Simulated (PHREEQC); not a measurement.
PHREEQC input (ion-association model, wateq4f.dat):

```
SOLUTION 1
  temp 25
  units mol/kgw
  pH 7 charge
  N(5) 0.00054
  Cu(2) 0.00027
  S(6) 0.0028
END
```

Output (species under 1e-10 mol/kgw left out):

```
Initial solution 1.

-----------------------------Solution composition------------------------------

	Elements           Molality       Moles

	Cu(2)             2.700e-04   2.700e-04
	N(5)              5.400e-04   5.400e-04
	S(6)              2.800e-03   2.800e-03

----------------------------Description of solution----------------------------

                                       pH  =   2.345      Charge balance
                                       pe  =   4.000
                        Activity of water  =   1.000
                 Ionic strength (mol/kgw)  =   7.640e-03
                       Mass of water (kg)  =   1.000e+00
                 Total alkalinity (eq/kg)  =  -5.600e-03
                       Temperature (°C)  =  25.00
                  Electrical balance (eq)  =  -8.674e-19
 Percent error, 100*(Cat-|An|)/(Cat+|An|)  =  -0.00
                               Iterations  =  10
                                  Total H  = 1.110180e+02
                                  Total O  = 5.551904e+01

----------------------------Distribution of species----------------------------

                                               Log       Log       Log    mole V
   Species          Molality    Activity  Molality  Activity     Gamma  cm³/mol

   H+              4.907e-03   4.523e-03    -2.309    -2.345    -0.035      0.00
   H2O             5.551e+01   9.999e-01     1.744    -0.000     0.000     18.07
Cu(2)         2.700e-04
   Cu+2            2.238e-04   1.577e-04    -3.650    -3.802    -0.152     (0)
   CuSO4           4.622e-05   4.630e-05    -4.335    -4.334     0.001     (0)
   CuOH+           3.821e-10   3.485e-10    -9.418    -9.458    -0.040     (0)
N(5)          5.400e-04
   NO3-            5.400e-04   4.913e-04    -3.268    -3.309    -0.041     (0)
S(6)          2.800e-03
   SO4-2           2.061e-03   1.438e-03    -2.686    -2.842    -0.156     (0)
   HSO4-           6.927e-04   6.325e-04    -3.159    -3.199    -0.039     (0)
   CuSO4           4.622e-05   4.630e-05    -4.335    -4.334     0.001     (0)

------------------------------Saturation indices-------------------------------

  Phase               SI** log IAP   log K(298 K,   1 atm)

  Antlerite       -13.16     -4.87    8.29  Cu3(OH)4SO4
  Brochantite     -19.32     -3.98   15.34  Cu4(OH)6SO4
  Chalcanthite     -4.00     -6.64   -2.64  CuSO4:5H2O
  Cu(OH)2          -7.75      0.89    8.64  Cu(OH)2
  Cu2(OH)3NO3     -13.12     -3.88    9.24  Cu2(OH)3NO3
  CuOCuSO4        -17.29     -5.76   11.53  CuO:CuSO4
  CuSO4            -9.65     -6.64    3.01  CuSO4
  H2(g)           -12.69    -15.84   -3.15  H2
  H2O(g)           -1.51     -0.00    1.51  H2O
  Langite         -20.77     -3.98   16.79  Cu4(OH)6SO4:H2O
  O2(g)           -57.81    -60.70   -2.89  O2
  Tenorite         -6.73      0.89    7.62  CuO

**For a gas, SI = log10(fugacity). Fugacity = pressure * phi / 1 atm.
  For ideal gases, phi = 1.
```

Precipitation was switched off in this run. Rows of some solids may be left out of the saturation table. The pe isn't typed and stays at its default of 4, so the indices of metals, sulfur and redox gases mean little.
